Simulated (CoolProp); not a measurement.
A single-stage vapour-compression cycle with the fluid: evaporating at 298.15 K (dew point), condensing at 364.15 K (bubble point), superheat 5 K, subcooling 2 K, compressor efficiency 0.8, no pressure losses. The same conditions are run with several fluids, on thermodynamics alone (safety and materials aside).

Model: reference Helmholtz-energy equation of state of each fluid (c-C4F8 (RC318): Platzer 1990; R1224YDZ: Akasaka 2023; R21: Platzer 1990; R236EA: Rui 2013; R245ca: Zhou 2016; CF3OCH3 (HFE-143m): Akasaka 2012), in CoolProp. The equations of Platzer and Polt are older, rougher fits.

```csv
fluid,cooling COP,pressure ratio,discharge temperature (K),refrigerating effect (kJ/kg),volumetric capacity (kJ/m³)
c-C4F8 (RC318),1.43,5.45,364.1,30.4,833
R1224YDZ,2.41,6.44,364.1,89.9,829
R21,2.85,6.02,405.5,163,1280
R236EA,2.18,6.28,364.1,74.7,995
R245ca,2.52,7.50,364.1,117,645
CF3OCH3 (HFE-143m),1.89,4.83,375.7,76.5,2040
```

The compression ends wet for: c-C4F8 (RC318); R1224YDZ; R236EA; R245ca.
